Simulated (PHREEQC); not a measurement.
0.034 g of hydrous ferric oxide (600 m²/g; 0.2 weak and 0.005 strong sites per Fe, Dzombak-Morel constants, diffuse double layer) in 1 kg of water with 0.1 mol/kgw of an inert sodium salt and 0.11 mmol/kgw CuCl2 and 0.0003 mmol/kgw BaCl2, at 25 °C; the pH is set by adding NaOH or the inert anion's acid. Oxygen alone is held at its pressure in air (log pO2 = -0.68). No CO2 enters from the air. No solid was allowed to form.

The numbers come from PHREEQC with the ion-association model, wateq4f.dat.

```tsv
pH	Cu sorbed (%)	Ba sorbed (%)	surface charge σ (C/m²)
4	0.3	0.0	0.321
4.5	1.4	0.0	0.274
5	4.8	0.0	0.221
5.5	16.7	0.0	0.185
6	33.7	0.0	0.186
6.5	44.6	0.0	0.197
7	48.1	0.0	0.186
7.5	45.0	0.0	0.141
8	40.3	0.0	0.090
8.5	36.6	0.0	0.051
9	34.1	0.0	0.024
9.5	32.1	0.1	0.002
10	30.1	0.7	-0.018
10.5	27.8	5.6	-0.044
11	24.3	32.9	-0.080
11.5	19.3	78.4	-0.134
12	12.2	95.6	-0.212
```

Along this series the solution becomes supersaturated in solids that the run did not let form, among them Tenorite, Atacamite. Species that the database lacks are ignored. The database's constant for dissolved Cu(OH)2 is higher than later reviews accept.
